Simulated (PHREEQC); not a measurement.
PHREEQC input (ion-association model, phreeqc.dat):

```
SOLUTION 1
  temp 55
  units mmol/kgw
  pH 7 charge
  K 5.5
  N(5) 23.1
  Al 7.7
  C(4) 0.0042
END
```

Output (species under 1e-12 mol/kgw left out):

```
Initial solution 1.

-----------------------------Solution composition------------------------------

	Elements           Molality       Moles

	Al                7.700e-03   7.700e-03
	C(4)              4.200e-06   4.200e-06
	K                 5.500e-03   5.500e-03
	N(5)              2.310e-02   2.310e-02

----------------------------Description of solution----------------------------

                                       pH  =   4.253      Charge balance
                                       pe  =   4.000
    Specific Conductance (µS/cm,  55°C)  = 4088
                        Density (g/cm³)  =   0.98707
                               Volume (L)  =   1.01508
                        Activity of water  =   0.999
                 Ionic strength (mol/kgw)  =   3.678e-02
                       Mass of water (kg)  =   1.000e+00
                 Total alkalinity (eq/kg)  =   5.500e-03
                       Total CO2 (mol/kg)  =   4.200e-06
                       Temperature (°C)  =  55.00
                  Electrical balance (eq)  =  -1.006e-14
 Percent error, 100*(Cat-|An|)/(Cat+|An|)  =  -0.00
                               Iterations  =  10
                                  Total H  = 1.110181e+02
                                  Total O  = 5.558109e+01

----------------------------Distribution of species----------------------------

                                               Log       Log       Log    mole V
   Species          Molality    Activity  Molality  Activity     Gamma  cm³/mol

   H+              6.501e-05   5.588e-05    -4.187    -4.253    -0.066      0.00
   OH-             1.591e-09   1.309e-09    -8.798    -8.883    -0.085     -3.62
   H2O             5.551e+01   9.994e-01     1.744    -0.000     0.000     18.28
Al            7.700e-03
   Al+3            3.821e-03   9.784e-04    -2.418    -3.009    -0.592    -43.48
   AlOH+2          2.218e-03   1.091e-03    -2.654    -2.962    -0.308    -28.45
   Al(OH)2+        1.638e-03   1.372e-03    -2.786    -2.863    -0.077     (0)
   Al(OH)3         2.162e-05   2.181e-05    -4.665    -4.661     0.004     (0)
   Al(OH)4-        1.666e-06   1.384e-06    -5.778    -5.859    -0.080     (0)
C(4)          4.200e-06
   CO2             4.154e-06   4.189e-06    -5.382    -5.378     0.004     35.92
   HCO3-           4.628e-08   3.876e-08    -7.335    -7.412    -0.077     26.02
K             5.500e-03
   K+              5.500e-03   4.532e-03    -2.260    -2.344    -0.084      9.82
N(5)          2.310e-02
   NO3-            2.310e-02   1.891e-02    -1.636    -1.723    -0.087     31.57

------------------------------Saturation indices-------------------------------

  Phase               SI** log IAP   log K(328 K,   1 atm)

  Al(OH)3(a)        0.72      9.75    9.02  Al(OH)3
  CO2(g)           -3.63     -5.38   -1.75  CO2
  Gibbsite          3.17      9.75    6.58  Al(OH)3
  H2(g)           -16.64    -19.77   -3.14  H2
  H2O(g)           -0.81     -0.00    0.81  H2O
  O2(g)           -40.99    -44.04   -3.05  O2

**For a gas, SI = log10(fugacity). Fugacity = pressure * phi / 1 atm.
  For ideal gases, phi = 1.
```

This is a speciation only: nothing precipitates in the calculation. Saturation is exceeded, for instance for Al(OH)3(a), Gibbsite (slow to form); the values hold only as long as no solid forms. Away from 25 °C the constants follow the database's enthalpies or fits; those with neither stay at their 25 °C values. Rows of some solids may be left out of the saturation table. The pe isn't typed and stays at its default of 4, so the indices of metals, sulfur and redox gases mean little. The printed conductance leaves out ions that have no diffusion coefficient in the database. Solids whose constants lack an enthalpy keep their 25 °C log K in the table.
